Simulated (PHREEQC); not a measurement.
Dissolve 0.0033 mol/kgw FeSO4 and 0.00025 mol/kgw NaHCO3 at 25 °C. Closed to the air; pH follows from the charge balance.

Model: ion-association model, phreeqc.dat, run in PHREEQC.

Problem. Give the saturation index SI = log(IAP/K) of Melanterite (FeSO4:7H2O), Siderite (FeCO3), before anything precipitates. Which could form?

Solution. Melanterite -3.29; Siderite +1.34. Supersaturated: Siderite. (pH 7.29.)
